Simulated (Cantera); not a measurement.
What does this Cantera script print?

```python
import numpy as np
import cantera as ct

gas_names = """
    C CF CF2 CF3 CF4 CH CHF3 CH2 CH2F2 CH3 CH3F CH4 C2 C2F2 C2F4 C2H C2HF C2H2,acetylene C2H2,vinylidene
    C2H3,vinyl C2H4 C2H5 C2H6 C3 C3H3,propargyl C3H4,allene C3H4,propyne C3H4,cyclo- C3H5,allyl
    C3H6,propylene C3H6,cyclo- C3H7,n-propyl C3H7,i-propyl C3H8 C4 C4H2 C4H4,1,3-cyclo- C4H6,butadiene
    C4H6,2-butyne C4H6,cyclo- C4H8,1-butene C4H8,cis2-buten C4H8,tr2-butene C4H8,isobutene C4H8,cyclo-
    C4H9,n-butyl C4H9,i-butyl C4H9,s-butyl C4H9,t-butyl C4H10,isobutane C4H10,n-butane C5 C5H6,1,3cyclo-
    C5H8,cyclo- C5H10,1-pentene C5H10,cyclo- C5H11,pentyl C5H11,t-pentyl C5H12,n-pentane C5H12,i-pentane
    CH3C(CH3)2CH3 C6H2 C6H5,phenyl C6H6 C6H10,cyclo- C6H12,1-hexene C6H12,cyclo- C6H13,n-hexyl
    C7H7,benzyl C7H8 C7H14,1-heptene C7H15,n-heptyl C7H16,n-heptane C8H8,styrene C8H10,ethylbenz
    C8H16,1-octene C8H17,n-octyl C8H18,isooctane C8H18,n-octane C9H19,n-nonyl C10H8,naphthale
    C10H21,n-decyl C12H9,o-bipheny C12H10,bipheny F F2 H HF H2 H2F2 H3F3 H4F4 H5F5 H6F6 H7F7
""".split()
cond_names = """
    C(gr) C6H6(L) C7H8(L) C8H18(L),n-octa
""".split()


def load(file, names, dense=False):
    # The tables refer to 1 bar. Condensed volumes are neglected.
    table = {s.name: s for s in ct.Species.list_from_file(file)}
    out = []
    for n in names:
        d = dict(table[n].input_data)
        d["thermo"] = dict(d["thermo"], **{"reference-pressure": 1e5})
        if dense:
            d["equation-of-state"] = {"model": "constant-volume", "density": "1e6 g/cm^3"}
        out.append(ct.Species.from_dict(d))
    return out


gas = ct.Solution(thermo="ideal-gas", species=load("nasa_gas.yaml", gas_names))
cond = {s.name: ct.Solution(thermo="fixed-stoichiometry", species=[s], name=s.name)
        for s in load("nasa_condensed.yaml", cond_names, dense=True)}
atoms = {
    'c-C4F8': {'C': 4, 'F': 8},
    'CH4': {'C': 1, 'H': 4},
}
top_T = {'C(gr)': 4500}  # K; cautious upper limits of use, not melting points


def equilibrate(T, P, feed):
    n = {}
    for name, mol in feed.items():
        for a, k in atoms[name].items():
            n[a] = n.get(a, 0.0) + k * mol
    gas.TPX = T, P, n
    mass = sum(n.values()) * gas.mean_molecular_weight
    gas.equilibrate("TP")
    valid = [c for c in cond.values() if c.min_temp <= T <= top_T.get(c.name, c.max_temp)]
    mix = ct.Mixture([(gas, mass / gas.mean_molecular_weight)] + [(c, 0.0) for c in valid])
    mix.T, mix.P = T, P
    mix.equilibrate("TP", solver="vcs", rtol=1e-11, max_steps=5000)
    return mix


results = []
feed = {'c-C4F8': 1, 'CH4': 0.15}  # mol
P = 2.3  # Pa
for T in [2523, 2623, 2723, 2823, 2923, 3023, 3123, 3223]:
    mix = equilibrate(T, P, feed)
    results.append((T, P, feed, dict(zip(mix.species_names, mix.species_moles))))

top = {s: max(r[3][s] / sum(r[3][g] for g in gas_names) for r in results) for s in gas_names}
cols = sorted((s for s in top if top[s] > 1e-06), key=lambda s: -top[s])[:9]
seen = [c for c in cond_names if any(r[3].get(c, 0) > 1e-12 for r in results)]
print("log10 of partial pressures in bar; condensed amounts in mol")
print(f"{'T/K':>10s}" + "".join(f"{s[:9]:>10s}" for s in cols + seen))
for T, P, feed, n in results:
    ng = sum(n[g] for g in gas_names)
    print(f"{T:10.4g}" + "".join(f"{np.log10(max(n[s] / ng * P / 1e5, 1e-99)):10.3f}" for s in cols)
          + "".join(f"{n.get(c, 0):10.4g}" for c in seen))
```

It prints:

```
log10 of partial pressures in bar; condensed amounts in mol
       T/K         F         C        C3        HF         H        CF        C2       CF2        C5     C(gr)
      2523    -4.707    -6.643    -6.150    -5.821    -6.880    -6.163    -7.183    -7.428    -8.633     2.973
      2623    -4.765    -6.104    -5.588    -5.957    -6.490    -6.121    -6.588    -7.857    -7.943         0
      2723    -4.772    -5.803    -5.662    -6.121    -6.213    -6.232    -6.433    -8.358    -8.292         0
      2823    -4.785    -5.547    -5.802    -6.381    -6.057    -6.367    -6.336    -8.862    -8.735         0
      2923    -4.805    -5.349    -6.053    -6.713    -5.993    -6.540    -6.326    -9.387    -9.348         0
      3023    -4.824    -5.223    -6.467    -7.067    -5.976    -6.763    -6.436    -9.938   -10.219         0
      3123    -4.835    -5.164    -7.032    -7.403    -5.971    -7.022    -6.657   -10.498   -11.328         0
      3223    -4.838    -5.142    -7.660    -7.714    -5.969    -7.293    -6.930   -11.045   -12.532         0
```

These are equilibrium values from Cantera (NASA tables, ideal gas, pure condensed phases), not measurements of a reactor. The feed counts by its element totals alone.
